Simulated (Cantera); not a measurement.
Predominance diagram of Fe at 752 °C against the partial pressures of O2 and H2O (log10, bar). Cantera with NASA thermochemical tables; ideal gases at 1 bar, condensed phases pure. Candidates: Fe(α), FeO(s), Fe(OH)2(s), Fe(OH)3(s), Fe2O3(s), Fe3O4(s). Only these pure phases compete in this equilibrium. FeO: taken at fixed stoichiometry.

```
log p(H2O) \ log p(O2)
        columns: -28, -26.7, -25.5, -24.2, -22.9, -21.6, -20.4, -19.1, -17.8, -16.5, -15.3, -14, -12.7, -11.5, -10.2, -8.9, -7.6, -6.4, -5.1, -3.8, -2.5, -1.3, 0
      0  A A A A A A B B B C C C C C C D D D D D D D D
   -1.4  A A A E E E B B B C C C C C C D D D D D D D D
   -2.8  A E E E E E B B B C C C C C C D D D D D D D D
   -4.2  E E E E E E B B B C C C C C C D D D D D D D D
   -5.6  E E E E E E B B B C C C C C C D D D D D D D D
     -7  E E E E E E B B B C C C C C C D D D D D D D D
   -8.4  E E E E E E B B B C C C C C C D D D D D D D D
   -9.8  E E E E E E B B B C C C C C C D D D D D D D D
  -11.2  E E E E E E B B B C C C C C C D D D D D D D D
  -12.6  E E E E E E B B B C C C C C C D D D D D D D D
    -14  E E E E E E B B B C C C C C C D D D D D D D D
```

A: out of reach (another gas would pass 10 bar, or a non-metal would condense); B: FeO(s); C: Fe3O4(s); D: Fe2O3(s); E: Fe(α).
